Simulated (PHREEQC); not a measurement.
Predominance of Si at 25 °C: total Si 0.0001 mol/kgw, in an inert sodium salt; pH is set by adding NaOH or an inert acid, and the ionic strength runs from 0.10 to 0.55 mol/kgw over the map. No CO2 enters from the air. The second axis is log10 of total F in mol/kgw; Si is present as Si, under 0.21 atm of O2. The run lets Quartz precipitate or redissolve, and no other solid.  Each point names the form that holds most of the Si.

Model: ion-association model, wateq4f.dat, run in PHREEQC.

```
log total F | pH from 4 to 13 in steps of 0.75
    -1 | dddaaaaabbbbc
 -1.42 | ddaaaaaabbbbc
 -1.83 | daaaaaaabbbbc
 -2.25 | aaaaaaaabbbbc
 -2.67 | aaaaaaaabbbbc
 -3.08 | aaaaaaaabbbbc
  -3.5 | aaaaaaaabbbbc
 -3.92 | aaaaaaaabbbbc
 -4.33 | aaaaaaaabbbbc
 -4.75 | aaaaaaaabbbbc
 -5.17 | aaaaaaaabbbbc
 -5.58 | aaaaaaaabbbbc
    -6 | aaaaaaaabbbbc
```

Key: a = H4SiO4 (aq), b = H3SiO4-, c = H2SiO4-2, d = SiF6-2.

Phases and species missing from the database can't appear, and slow reactions may keep a real system off this map. SiF6-2 is the database's only silicon fluoride.
